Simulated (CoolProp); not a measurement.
CHF3 (R23) at 317.53 K and 1.3 MPa flows at 14 m/s in a round tube of 12.7 mm bore and 15 µm roughness, fully developed (64/Re and Nu = 3.66 if laminar; Colebrook and Gnielinski if turbulent). Each further row changes one setting.

Values from CoolProp's reference Helmholtz-energy equation of state, Penoncello 2003.

| case | Reynolds number | Darcy friction factor | pressure drop (Pa/m) | heat-transfer coefficient (W/(m² K)) | mass flow (kg/h) |
|---|---|---|---|---|---|
| as stated | 418000 | 0.0211 | 6120 | 1270 | 240 |
| velocity 28 m/s | 837000 | 0.0208 | 24100 | 2510 | 480 |
| diameter 25.4 mm | 837000 | 0.0179 | 2590 | 1070 | 960 |

Viscosity comes from a separate model (Shan 2000). Thermal conductivity comes from a separate model (Shan 2000).
